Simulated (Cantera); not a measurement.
Source: NASA polynomial tables (part measured, part estimated), evaluated in Cantera. Values are per mole of reaction as written; species without (g) are pure solids or liquids, kept so even where they would boil at 1 bar.

N(g) + 3 NH4Cl + 3 Cs = 4 NH3(g) + 3 CsCl

```
T (K)  ΔH° (kJ)  ΔS° (J/K)  ΔG° (kJ)  log10 K          condensed phases
-----  --------  ---------  --------  -------  ------------------------
300           …          …         …        …  NH4Cl(s), Cs(s), CsCl(s)
350     -1052.1      346.0   -1173.2   175.08  NH4Cl(s), Cs(l), CsCl(s)
400     -1057.1      332.6   -1190.2   155.41  NH4Cl(s), Cs(l), CsCl(s)
450     -1062.8      319.3   -1206.5   140.04  NH4Cl(s), Cs(l), CsCl(s)
500           …          …         …        …  NH4Cl(s), Cs(l), CsCl(s)
550     -1079.9      282.6   -1235.4   117.33  NH4Cl(s), Cs(l), CsCl(s)
600     -1082.7      277.9   -1249.4   108.77  NH4Cl(s), Cs(l), CsCl(s)
650           …          …         …        …  NH4Cl(s), Cs(l), CsCl(s)
```

**Question.** Some entries are withheld; supply them.

**Answer.** 
- 300, ΔH° (kJ): -1041.4
- 300, ΔS° (J/K): 380.2
- 300, ΔG° (kJ): -1155.5
- 300, log10 K: 201.19
- 500, ΔH° (kJ): -1077.5
- 500, ΔS° (J/K): 287.3
- 500, ΔG° (kJ): -1221.1
- 500, log10 K: 127.57
- 650, ΔH° (kJ): -1085.7
- 650, ΔS° (J/K): 273.1
- 650, ΔG° (kJ): -1263.2
- 650, log10 K: 101.51
